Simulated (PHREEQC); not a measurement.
Part of a PHREEQC output (ion-association model, wateq4f.dat) (species under 1e-09 mol/kgw left out):

```
Initial solution 1.

-----------------------------Solution composition------------------------------

	Elements           Molality       Moles

	B                 4.500e-04   4.500e-04
	K                 7.500e-06   7.500e-06
	N(5)              7.500e-06   7.500e-06
	S(6)              7.800e-05   7.800e-05

----------------------------Description of solution----------------------------

                                       pH  =   3.817      Charge balance
                                       pe  =   4.000
                        Activity of water  =   1.000
                 Ionic strength (mol/kgw)  =   2.395e-04
                       Mass of water (kg)  =   1.000e+00
                 Total alkalinity (eq/kg)  =  -1.560e-04
                       Temperature (°C)  =  20.00
                  Electrical balance (eq)  =   4.463e-16
 Percent error, 100*(Cat-|An|)/(Cat+|An|)  =   0.00
                               Iterations  =   8
                                  Total H  = 1.110139e+02
                                  Total O  = 5.550790e+01

----------------------------Distribution of species----------------------------

                                               Log       Log       Log    mole V
   Species          Molality    Activity  Molality  Activity     Gamma  cm³/mol

   H+              1.550e-04   1.524e-04    -3.810    -3.817    -0.007      0.00
   H2O             5.551e+01   1.000e+00     1.744    -0.000     0.000     18.05
B             4.500e-04
   H3BO3           4.500e-04   4.500e-04    -3.347    -3.347     0.000     (0)
   H2BO3-          1.577e-09   1.549e-09    -8.802    -8.810    -0.008     (0)
K             7.500e-06
   K+              7.497e-06   7.365e-06    -5.125    -5.133    -0.008     (0)
   KSO4-           3.460e-09   3.400e-09    -8.461    -8.469    -0.008     (0)
N(5)          7.500e-06
   NO3-            7.500e-06   7.368e-06    -5.125    -5.133    -0.008     (0)
S(6)          7.800e-05
   SO4-2           7.702e-05   7.179e-05    -4.113    -4.144    -0.031     (0)
   HSO4-           9.728e-07   9.558e-07    -6.012    -6.020    -0.008     (0)
   KSO4-           3.460e-09   3.400e-09    -8.461    -8.469    -0.008     (0)

------------------------------Saturation indices-------------------------------

  Phase               SI** log IAP   log K(293 K,   1 atm)

  H2(g)           -15.63    -18.76   -3.13  H2
  H2O(g)           -1.64     -0.00    1.64  H2O
  O2(g)           -53.64    -56.50   -2.85  O2

**For a gas, SI = log10(fugacity). Fugacity = pressure * phi / 1 atm.
  For ideal gases, phi = 1.
```

### Question
What share of the S does its main species hold, and what mean charge does dissolved S carry?

### Answer
SO4-2 holds 99 % of the S; over all its species the charge per S is -1.99.

Precipitation was switched off in this run. Rows of some solids may be left out of the saturation table. The pe isn't typed and stays at its default of 4, so the indices of metals, sulfur and redox gases mean little.
